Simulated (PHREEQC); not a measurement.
Predominance of As at 25 °C: total As 1e-05 mol/kgw, Br 0.00024, in an inert sodium salt; pH is set by adding NaOH or an inert acid, and the ionic strength runs from 0.011 to 0.15 mol/kgw over the map. No CO2 enters from the air. The second axis is pe, inside the stability field of water, with full redox equilibrium. Solids allowed: Arsenolite, As_native. Others were left out.  Each point names the form that holds most of the As.

Computed with PHREEQC (ion-association model, wateq4f.dat).

Q: At pe = 2, how does the predominant form change with pH (grid from 1 to 13, step 1)?

A: H3AsO3 (aq) at pH 1 to 5; H2AsO4- at pH 6 to 7; HAsO4-2 at pH 8 to 11; AsO4-3 at pH 12 to 13.

Q: At pe = 17, how does the predominant form change with pH (grid from 1 to 3, step 1)?

A: H3AsO4 (aq) at pH 1 to 2; H2AsO4- at pH 3.

Phases and species missing from the database can't appear, and slow reactions may keep a real system off this map.  Bromine and chlorine redox is not in the database.
